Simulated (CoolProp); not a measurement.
The numbers come from the reference Helmholtz-energy equation of state, Akasaka 2012 in CoolProp.

For CF3OCH3 (HFE-143m), give the phase and the density (kg/m³), Joule-Thomson coefficient (K/MPa), fugacity coefficient at 394.2 K and 3930 kPa; 420 K and 3930 kPa.


- 394.2 K and 3930 kPa: supercritical; density 226, Joule-Thomson coefficient 13.5, fugacity coefficient 0.677
- 420 K and 3930 kPa: supercritical; density 166, Joule-Thomson coefficient 9.57, fugacity coefficient 0.745
